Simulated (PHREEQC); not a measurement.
Solution (25 °C): 0.0018 mol/kgw ZnSO4, 0.0029 mol/kgw NaCl and 0.0014 mol/kgw FeSO4. Closed to the air; pH follows from the charge balance.

Equilibrium calculation in PHREEQC: ion-association model, phreeqc.dat.

**Question.** Give the saturation index SI = log(IAP/K) of Zn(OH)2(e) (Zn(OH)2), Melanterite (FeSO4:7H2O), before anything precipitates. Which could form?

**Answer.** Zn(OH)2(e) -2.61; Melanterite -3.70. All of them are undersaturated. (pH 5.97.)

A positive SI says that a solid can form, not how fast.
